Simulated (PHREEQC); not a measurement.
Predominance of Mn at 25 °C: total Mn 0.002 mol/kgw, in an inert sodium salt; pH is set by adding NaOH or an inert acid, and the ionic strength runs from 0.011 to 0.15 mol/kgw over the map. No CO2 enters from the air. The second axis is pe, inside the stability field of water, with full redox equilibrium. The run lets Pyrochroite, Pyrolusite, Manganite, Hausmannite, Bixbyite precipitate or redissolve, and no other solid.  Each point names the form that holds most of the Mn.

Computed with PHREEQC (ion-association model, wateq4f.dat).

Which form predominates at each of these points? (1) pH 12, pe -1 (Eh -0.06 V); (2) pH 5, pe 8 (Eh 0.47 V); (3) pH 13, pe -2.5 (Eh -0.15 V).

(1) Hausmannite (solid); (2) Mn+2; (3) Hausmannite (solid).

Phases and species missing from the database can't appear, and slow reactions may keep a real system off this map.
